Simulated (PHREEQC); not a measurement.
Predominance of Mn at 25 °C: total Mn 4e-06 mol/kgw, in an inert sodium salt; pH is set by adding NaOH or an inert acid, and the ionic strength runs from 0.10 to 0.63 mol/kgw over the map. No CO2 enters from the air. The second axis is log10 of total C(4) in mol/kgw; Mn is present as Mn(2), closed to oxygen. Solids allowed: Rhodochrosite, Pyrochroite. Others were left out.  Each point names the form that holds most of the Mn.

The numbers come from PHREEQC with the ion-association model, wateq4f.dat.

Task: Which form predominates at each of these points? (1) pH 10, log total C(4) -1; (2) pH 5.5, log total C(4) -4.75; (3) pH 12.25, log total C(4) -3.5; (4) pH 10.75, log total C(4) -1.83; (5) pH 13, log total C(4) -3.5; (6) pH 5.5, log total C(4) -1.42.

Result: (1) Rhodochrosite (solid); (2) Mn+2; (3) Pyrochroite (solid); (4) Rhodochrosite (solid); (5) Pyrochroite (solid); (6) Mn+2.

Phases and species missing from the database can't appear, and slow reactions may keep a real system off this map.
